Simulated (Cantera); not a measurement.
A closed system holds: 1 mol SiC, 0.019 mol CO2, 200 mol N2, equilibrated at 13300 Pa.

Equilibrium computed with Cantera from the NASA thermochemical tables; the gas is ideal and each condensed phase is pure. Candidate condensed phases: C, Si, SiC, SiO2, Si2N2O, Si3N4; 34 gas species. N2 is the only nitrogen source here; it is nearly inert below about 1500 K, so the nitride shown seldom forms there in practice. Mutual solubility and eutectic melting of coexisting phases are not modelled. Equilibrium is a limit: real reactors are often held back by kinetics, nucleation or transport.

**Question.** Which condensed phases are stable at each of these points (T (K)): 975, 1050, 1125, 1200, 1275, 1350, 1425, 1500?

**Answer.** 
```csv
T (K),condensed phases,Si condensed (%)
975,C(graphite) + Si2N2O(s) + Si3N4(s),100.0
1050,C(graphite) + Si2N2O(s) + Si3N4(s),100.0
1125,C(graphite) + Si2N2O(s) + Si3N4(s),100.0
1200,C(graphite) + Si2N2O(s) + Si3N4(s),100.0
1275,C(graphite) + Si2N2O(s) + Si3N4(s),100.0
1350,C(graphite) + Si2N2O(s) + Si3N4(s),100.0
1425,C(graphite) + Si2N2O(s) + Si3N4(s),100.0
1500,C(graphite) + Si3N4(s),100.0
```

From 975 K to 1425 K the condensed part is C(graphite) + Si2N2O(s) + Si3N4(s). At 1500 K the condensed part is C(graphite) + Si3N4(s).
